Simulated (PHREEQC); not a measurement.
PHREEQC input (ion-association model, phreeqc.dat):

```
SOLUTION 1
  temp 79
  units mmol/kgw
  pH 7 charge
  F 10.88
  N(-3) 3.1
  Si 0.78
  S(6) 2.1
END
```

Output (species under 1e-08 mol/kgw left out):

```
Initial solution 1.

-----------------------------Solution composition------------------------------

	Elements           Molality       Moles

	F                 1.088e-02   1.088e-02
	N(-3)             3.100e-03   3.100e-03
	S(6)              2.100e-03   2.100e-03
	Si                7.800e-04   7.800e-04

----------------------------Description of solution----------------------------

                                       pH  =   2.732      Charge balance
                                       pe  =   4.000
    Specific Conductance (µS/cm,  79°C)  = 2868
                        Density (g/cm³)  =   0.97268
                               Volume (L)  =   1.02863
                        Activity of water  =   1.000
                 Ionic strength (mol/kgw)  =   6.664e-03
                       Mass of water (kg)  =   1.000e+00
                 Total alkalinity (eq/kg)  =  -1.198e-02
                       Temperature (°C)  =  79.00
                  Electrical balance (eq)  =   4.938e-14
 Percent error, 100*(Cat-|An|)/(Cat+|An|)  =   0.00
                               Iterations  =  16
                                  Total H  = 1.110380e+02
                                  Total O  = 5.551678e+01

----------------------------Distribution of species----------------------------

                                               Log       Log       Log    mole V
   Species          Molality    Activity  Molality  Activity     Gamma  cm³/mol

   H+              2.021e-03   1.855e-03    -2.694    -2.732    -0.037      0.00
   H2O             5.551e+01   9.997e-01     1.744    -0.000     0.000     18.53
F             1.088e-02
   HF              8.232e-03   8.245e-03    -2.084    -2.084     0.001     13.88
   F-              1.127e-03   1.022e-03    -2.948    -2.990    -0.042     -2.55
   SiF6-2          2.401e-04   1.648e-04    -3.620    -3.783    -0.164     42.29
   HF2-            3.989e-05   3.622e-05    -4.399    -4.441    -0.042     22.37
N(-3)         3.100e-03
   NH4+            3.064e-03   2.772e-03    -2.514    -2.557    -0.044     17.98
   NH4SO4-         3.608e-05   3.277e-05    -4.443    -4.485    -0.042     46.81
   NH3             2.098e-08   2.101e-08    -7.678    -7.678     0.001     24.38
S(6)          2.100e-03
   SO4-2           1.338e-03   9.177e-04    -2.874    -3.037    -0.164     15.35
   HSO4-           7.259e-04   6.592e-04    -3.139    -3.181    -0.042     41.36
   NH4SO4-         3.608e-05   3.277e-05    -4.443    -4.485    -0.042     46.81
Si            7.800e-04
   H4SiO4          5.399e-04   5.407e-04    -3.268    -3.267     0.001     49.40
   SiF6-2          2.401e-04   1.648e-04    -3.620    -3.783    -0.164     42.29

------------------------------Saturation indices-------------------------------

  Phase               SI** log IAP   log K(352 K,   1 atm)

  Chalcedony       -0.25     -3.27   -3.02  SiO2
  H2(g)           -13.68    -16.81   -3.13  H2
  H2O(g)           -0.35     -0.00    0.35  H2O
  NH3(g)           -8.55     -7.68    0.87  NH3
  O2(g)           -40.90    -44.00   -3.10  O2
  Quartz            0.04     -3.27   -3.31  SiO2
  SiO2(a)          -0.93     -3.27   -2.34  SiO2

**For a gas, SI = log10(fugacity). Fugacity = pressure * phi / 1 atm.
  For ideal gases, phi = 1.
```

This is a speciation only: nothing precipitates in the calculation. Species that the database lacks are ignored. At this temperature some constants are extrapolated from 25 °C, and those without enthalpy data are left unchanged. SiF6-2 is the database's only silicon fluoride. Rows of some solids may be left out of the saturation table. The pe isn't typed and stays at its default of 4, so the indices of metals, sulfur and redox gases mean little. The printed conductance leaves out ions that have no diffusion coefficient in the database. Solids whose constants lack an enthalpy keep their 25 °C log K in the table.
